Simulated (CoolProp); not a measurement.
The fluid at 355.9 K and 0.14 MPa is throttled through a valve to 0.0901 MPa with no heat exchange. The same conditions are run with several fluids, on thermodynamics alone (safety and materials aside).

The numbers come from the reference Helmholtz-energy equation of state of each fluid (tetrahydrofuran: Fiedler 2023; the fluoroketone C6F12O (FK-5-1-12): McLinden 2015; CHF3 (R23): Penoncello 2003; normal hydrogen: Leachman 2009; R143a: Lemmon and Jacobsen 2000) in CoolProp.

```tsv
fluid	temperature change (K)	final density (kg/m³)
tetrahydrofuran	-1.2	?
the fluoroketone C6F12O (FK-5-1-12)	-0.9	10.0
CHF3 (R23)	-0.4	?
normal hydrogen	+0.0	?
R143a	?	2.58
```

### Question
Complete the blanks.

### Answer

- tetrahydrofuran, final density (kg/m³): 2.25
- CHF3 (R23), final density (kg/m³): 2.14
- normal hydrogen, final density (kg/m³): 0.0613
- R143a, temperature change (K): -0.5
